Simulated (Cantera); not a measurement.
Reactions in the system H-N-Nb-O

Cantera with NASA thermochemical tables; ideal gases at 1 bar, condensed phases pure. Values are per mole of reaction as written; species without (g) are pure solids or liquids, kept so even where they would boil at 1 bar. NbO: taken at fixed stoichiometry.

3 H2O(g) + N2(g) + 2 NbO → 2 NH3(g) + Nb2O5

```csv
T (K),ΔH° (kJ),ΔS° (J/K),ΔG° (kJ),log10 K
600,-424.9,-324.2,-230.3,20.05
700,-422.8,-321.1,-198.1,14.78
800,-420.4,-317.8,-166.1,10.85
900,-417.7,-314.7,-134.5,7.81
1000,-414.9,-311.7,-103.2,5.39
1100,-412.1,-309.0,-72.1,3.43
1200,-409.2,-306.6,-41.4,1.80
1300,-406.5,-304.4,-10.8,0.43
1400,-403.9,-302.4,19.5,-0.73
1500,-401.4,-300.7,49.7,-1.73
1600,-399.0,-299.2,79.7,-2.60
```

7 NbO + N2O(g) + 3 H2O2(g) → 7 NbO2(g) + 2 NH3(g)

| T (K) | ΔH° (kJ) | ΔS° (J/K) | ΔG° (kJ) | log10 K |
|---|---|---|---|---|
| 600 | 1748.9 | 994.3 | 1152.3 | -100.31 |
| 700 | 1740.4 | 981.3 | 1053.5 | -78.61 |
| 800 | 1731.6 | 969.5 | 956.0 | -62.42 |
| 900 | 1722.3 | 958.6 | 859.6 | -49.89 |
| 1000 | 1712.5 | 948.3 | 764.2 | -39.92 |
| 1100 | 1702.2 | 938.5 | 669.9 | -31.81 |
| 1200 | 1691.3 | 929.0 | 576.5 | -25.10 |
| 1300 | 1679.9 | 919.8 | 484.1 | -19.45 |
| 1400 | 1667.8 | 910.9 | 392.6 | -14.65 |
| 1500 | 1655.2 | 902.2 | 301.9 | -10.51 |
| 1600 | 1641.9 | 893.6 | 212.1 | -6.92 |
